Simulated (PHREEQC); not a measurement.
PHREEQC input (ion-association model, phreeqc.dat):

```
SOLUTION 1
  temp 25
  units mmol/kgw
  pH 7 charge
  S(6) 5.13
  Cu(2) 0.067
  Mg 0.063
END
```

Output:

```
Initial solution 1.

-----------------------------Solution composition------------------------------

	Elements           Molality       Moles

	Cu(2)             6.700e-05   6.700e-05
	Mg                6.300e-05   6.300e-05
	S(6)              5.130e-03   5.130e-03

----------------------------Description of solution----------------------------

                                       pH  =   2.126      Charge balance
                                       pe  =   4.000
    Specific Conductance (µS/cm,  25°C)  = 3221
                        Density (g/cm³)  =   0.99743
                               Volume (L)  =   1.00308
                        Activity of water  =   1.000
                 Ionic strength (mol/kgw)  =   1.188e-02
                       Mass of water (kg)  =   1.000e+00
                 Total alkalinity (eq/kg)  =  -1.000e-02
                       Temperature (°C)  =  25.00
                  Electrical balance (eq)  =   1.157e-15
 Percent error, 100*(Cat-|An|)/(Cat+|An|)  =   0.00
                               Iterations  =  10
                                  Total H  = 1.110224e+02
                                  Total O  = 5.552674e+01

----------------------------Distribution of species----------------------------

                                               Log       Log       Log    mole V
   Species          Molality    Activity  Molality  Activity     Gamma  cm³/mol

   H+              8.242e-03   7.482e-03    -2.084    -2.126    -0.042      0.00
   OH-             1.515e-12   1.353e-12   -11.819   -11.869    -0.049     -4.02
   H2O             5.551e+01   9.998e-01     1.744    -0.000     0.000     18.07
Cu(2)         6.700e-05
   Cu+2            5.199e-05   3.411e-05    -4.284    -4.467    -0.183    -26.38
   CuSO4           1.501e-05   1.506e-05    -4.823    -4.822     0.001     13.09
   CuOH+           5.098e-11   4.558e-11   -10.293   -10.341    -0.049     (0)
   Cu(OH)2         1.269e-14   1.272e-14   -13.897   -13.895     0.001     (0)
   Cu2(OH)2+2      1.418e-15   9.089e-16   -14.848   -15.041    -0.193     (0)
   Cu(OH)3-        1.145e-25   1.025e-25   -24.941   -24.989    -0.048     (0)
   Cu(OH)4-2       4.263e-36   2.732e-36   -35.370   -35.564    -0.193     (0)
H(0)          7.904e-16
   H2              3.952e-16   3.963e-16   -15.403   -15.402     0.001     28.61
Mg            6.300e-05
   Mg+2            4.732e-05   3.102e-05    -4.325    -4.508    -0.183    -21.59
   MgSO4           1.568e-05   1.572e-05    -4.805    -4.803     0.001      5.84
   MgOH+           1.670e-14   1.505e-14   -13.777   -13.822    -0.045     (0)
O(0)          0.000e+00
   O2              0.000e+00   0.000e+00   -61.577   -61.576     0.001     30.40
S(6)          5.130e-03
   SO4-2           3.342e-03   2.162e-03    -2.476    -2.665    -0.189     14.80
   HSO4-           1.758e-03   1.573e-03    -2.755    -2.803    -0.048     40.35
   MgSO4           1.568e-05   1.572e-05    -4.805    -4.803     0.001      5.84
   CuSO4           1.501e-05   1.506e-05    -4.823    -4.822     0.001     13.09

------------------------------Saturation indices-------------------------------

  Phase               SI** log IAP   log K(298 K,   1 atm)

  H2(g)           -12.30    -15.40   -3.10  H2
  H2O(g)           -1.50     -0.00    1.50  H2O
  O2(g)           -58.68    -61.58   -2.89  O2

**For a gas, SI = log10(fugacity). Fugacity = pressure * phi / 1 atm.
  For ideal gases, phi = 1.
```

No solid was allowed to form. Complexes and solids missing from the database can't appear. Rows of some solids may be left out of the saturation table. The pe isn't typed and stays at its default of 4, so the indices of metals, sulfur and redox gases mean little.
